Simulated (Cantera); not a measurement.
Input: 1 mol SiO₂, 0.57 mol C, 0.49 mol H₂.

Equilibrium computed with Cantera from the NASA thermochemical tables; the gas is ideal and each condensed phase is pure. Candidate condensed phases: C, C₆H₆, C₇H₈, C₈H₁₈, H₂O, Si, SiC, SiO₂; 123 gas species. Mutual solubility and eutectic melting of coexisting phases are not modelled. The tables hold silica as quartz up to 1696 K and as liquid above; real silica turns to tridymite and cristobalite and melts near 1996 K. Kinetics and transport are ignored.

Q: What condenses at these points (T in K, P in Pa): (1873, 460); (1573, 460); (1573, 36); (1073, 1700); (2073, 10); (1173, 22000); (1573, 77000); (1873, 22000)?

A: 
```tsv
T (K)	P in Pa	condensed phases	Si condensed (%)
1873	460	SiO₂	42.7
1573	460	SiC + SiO₂	86.3
1573	36	SiO₂	43.0
1073	1700	C + SiO₂	100.0
2073	10	gas only	0.0
1173	22000	C + SiO₂	100.0
1573	77000	C + SiC + SiO₂	100.0
1873	22000	SiC + SiO₂	69.0
```
